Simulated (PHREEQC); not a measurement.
0.041 g of hydrous ferric oxide (600 m²/g; 0.2 weak and 0.005 strong sites per Fe, Dzombak-Morel constants, diffuse double layer) in 1 kg of water with 0.005 mol/kgw of an inert sodium salt and 0.00025 mol ZnCl2, 4.4e-07 mol ZnSO4 and 6.7e-06 mol NaAsO2, at 25 °C; the pH is set by adding NaOH or the inert anion's acid. No oxygen is let in. CO2 from the air is kept out. Precipitation was switched off in this run.

The series has 17 steps of pH, from 4 to 10.

Model: ion-association model, wateq4f.dat, run in PHREEQC.

**Question.** Near which pH is half of the S sorbed, and on which side is more sorbed?

**Answer.** Near pH 6.3, with more sorbed at lower pH.

**Question.** Near which pH is half of the As sorbed, and on which side is more sorbed?

**Answer.** Near pH 8.5, with more sorbed at lower pH.

Along this series the solution becomes supersaturated in solids that the run did not let form, among them Zn(OH)2-e, Zn5(OH)8Cl2.
